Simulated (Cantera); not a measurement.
Mixture: C2H4 : O2 : N2 = 1 : 4 : 15 (molar parts), at 233 Torr, adiabatic and at constant pressure. Ignition delay is the time to a rise of 400 K.

Cantera simulation using GRI-Mech 3.0 (53 species, 325 reactions); the numbers are that mechanism's predictions, not measurements. GRI-Mech 3.0 was tuned for natural gas; its chemistry of ethylene as a main component is partial and can be far from experiment. Where the delays flatten at high temperature, the 400 K rule measures the pace of heat release, not the induction time.

**Question.** Predict: delay at 1075 K; delay at 1175 K; delay at 1275 K; delay at 1375 K; delay at 1475 K; apparent activation energy between 1375 and 1475 K.

**Answer.** 
* **delay at 1075 K**: 6.90 ms
* **delay at 1175 K**: 0.790 ms
* **delay at 1275 K**: 0.329 ms
* **delay at 1375 K**: 0.185 ms
* **delay at 1475 K**: 0.119 ms
* **apparent activation energy between 1375 and 1475 K**: 75 kJ/mol
